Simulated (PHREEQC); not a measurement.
Part of a PHREEQC output (ion-association model, phreeqc.dat) (species under 1e-09 mol/kgw left out):

```
Initial solution 1.

-----------------------------Solution composition------------------------------

	Elements           Molality       Moles

	Cl                4.900e-03   4.900e-03
	F                 2.700e-01   2.700e-01
	K                 2.900e-03   2.900e-03
	N(-3)             2.000e-03   2.000e-03
	Na                2.700e-01   2.700e-01

----------------------------Description of solution----------------------------

                                       pH  =   7.414      Charge balance
                                       pe  =   4.000
    Specific Conductance (µS/cm,  25°C)  = 20922
                        Density (g/cm³)  =   1.00882
                               Volume (L)  =   1.00281
                        Activity of water  =   0.991
                 Ionic strength (mol/kgw)  =   2.574e-01
                       Mass of water (kg)  =   1.000e+00
                 Total alkalinity (eq/kg)  =   3.321e-17
                       Temperature (°C)  =  25.00
                  Electrical balance (eq)  =  -1.119e-15
 Percent error, 100*(Cat-|An|)/(Cat+|An|)  =  -0.00
                               Iterations  =   4
                                  Total H  = 1.110204e+02
                                  Total O  = 5.550622e+01

----------------------------Distribution of species----------------------------

                                               Log       Log       Log    mole V
   Species          Molality    Activity  Molality  Activity     Gamma  cm³/mol

   OH-             3.792e-07   2.603e-07    -6.421    -6.585    -0.163     -3.38
   H+              4.890e-08   3.853e-08    -7.311    -7.414    -0.104      0.00
   H2O             5.551e+01   9.910e-01     1.744    -0.004     0.000     18.07
Cl            4.900e-03
   Cl-             4.900e-03   3.415e-03    -2.310    -2.467    -0.157     18.51
F             2.700e-01
   F-              2.525e-01   1.733e-01    -0.598    -0.761    -0.163     -0.87
   NaF             1.748e-02   1.854e-02    -1.758    -1.732     0.026      7.26
   HF              9.439e-06   1.002e-05    -5.025    -4.999     0.026     12.50
   HF2-            9.031e-06   6.660e-06    -5.044    -5.177    -0.132     22.51
K             2.900e-03
   K+              2.900e-03   2.008e-03    -2.538    -2.697    -0.160      9.39
N(-3)         2.000e-03
   NH4+            1.982e-03   1.301e-03    -2.703    -2.886    -0.183     18.28
   NH3             1.814e-05   1.925e-05    -4.741    -4.716     0.026     24.42
Na            2.700e-01
   Na+             2.525e-01   1.859e-01    -0.598    -0.731    -0.133     -0.86
   NaF             1.748e-02   1.854e-02    -1.758    -1.732     0.026      7.26

------------------------------Saturation indices-------------------------------

  Phase               SI** log IAP   log K(298 K,   1 atm)

  H2(g)           -22.88    -25.98   -3.10  H2
  H2O(g)           -1.51     -0.00    1.50  H2O
  Halite           -4.77     -3.20    1.57  NaCl
  NH3(g)           -6.51     -4.72    1.80  NH3
  O2(g)           -37.54    -40.43   -2.89  O2
  Sylvite          -6.06     -5.16    0.90  KCl

**For a gas, SI = log10(fugacity). Fugacity = pressure * phi / 1 atm.
  For ideal gases, phi = 1.
```

Problem. What share of the F does its main species hold, and what mean charge does dissolved F carry?

Solution. F- holds 94 % of the F; over all its species the charge per F is -0.94.

This is a speciation only: nothing precipitates in the calculation. Complexes and solids missing from the database can't appear. Rows of some solids may be left out of the saturation table. The pe isn't typed and stays at its default of 4, so the indices of metals, sulfur and redox gases mean little.
